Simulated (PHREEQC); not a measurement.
PHREEQC input (ion-association model, wateq4f.dat):

```
SOLUTION 1
  temp 40
  units mmol/kgw
  pH 7 charge
  F 3.91
  Cs 0.11
  Si 0.58
  Cl 2.2
END
```

Output (species under 1e-10 mol/kgw left out):

```
Initial solution 1.

-----------------------------Solution composition------------------------------

	Elements           Molality       Moles

	Cl                2.200e-03   2.200e-03
	Cs                1.100e-04   1.100e-04
	F                 3.910e-03   3.910e-03
	Si                5.800e-04   5.800e-04

----------------------------Description of solution----------------------------

                                       pH  =   2.566      Charge balance
                                       pe  =   4.000
                        Activity of water  =   1.000
                 Ionic strength (mol/kgw)  =   3.127e-03
                       Mass of water (kg)  =   1.000e+00
                 Total alkalinity (eq/kg)  =  -6.000e-03
                       Temperature (°C)  =  40.00
                  Electrical balance (eq)  =   1.614e-15
 Percent error, 100*(Cat-|An|)/(Cat+|An|)  =   0.00
                               Iterations  =  14
                                  Total H  = 1.110196e+02
                                  Total O  = 5.550798e+01

----------------------------Distribution of species----------------------------

                                               Log       Log       Log    mole V
   Species          Molality    Activity  Molality  Activity     Gamma  cm³/mol

   H+              2.878e-03   2.716e-03    -2.541    -2.566    -0.025      0.00
   H2O             5.551e+01   9.998e-01     1.744    -0.000     0.000     18.16
Cl            2.200e-03
   Cl-             2.200e-03   2.065e-03    -2.658    -2.685    -0.027     (0)
Cs            1.100e-04
   Cs+             1.100e-04   1.033e-04    -3.959    -3.986    -0.027     (0)
F             3.910e-03
   HF              2.540e-03   2.542e-03    -2.595    -2.595     0.000     (0)
   F-              5.036e-04   4.727e-04    -3.298    -3.325    -0.028     (0)
   SiF6-2          1.393e-04   1.088e-04    -3.856    -3.963    -0.107     (0)
   H2F2            9.652e-06   9.659e-06    -5.015    -5.015     0.000     (0)
   HF2-            5.374e-06   5.044e-06    -5.270    -5.297    -0.028     (0)
Si            5.800e-04
   H4SiO4          4.407e-04   4.410e-04    -3.356    -3.356     0.000     (0)
   SiF6-2          1.393e-04   1.088e-04    -3.856    -3.963    -0.107     (0)

------------------------------Saturation indices-------------------------------

  Phase               SI** log IAP   log K(313 K,   1 atm)

  Chalcedony        0.03     -3.36   -3.39  SiO2
  Cristobalite      0.04     -3.36   -3.39  SiO2
  H2(g)           -13.13    -16.34   -3.21  H2
  H2O(g)           -1.14     -0.00    1.14  H2O
  O2(g)           -52.10    -55.08   -2.98  O2
  Quartz            0.41     -3.36   -3.77  SiO2
  Silicagel        -0.49     -3.36   -2.86  SiO2
  SiO2(a)          -0.76     -3.36   -2.59  SiO2

**For a gas, SI = log10(fugacity). Fugacity = pressure * phi / 1 atm.
  For ideal gases, phi = 1.
```

No solid was allowed to form. Examples of supersaturated solids here: Quartz (slow to form). Others may be too. Away from 25 °C the constants follow the database's enthalpies or fits; those with neither stay at their 25 °C values. SiF6-2 is the database's only silicon fluoride. Rows of some solids may be left out of the saturation table. The pe isn't typed and stays at its default of 4, so the indices of metals, sulfur and redox gases mean little. Solids whose constants lack an enthalpy keep their 25 °C log K in the table.
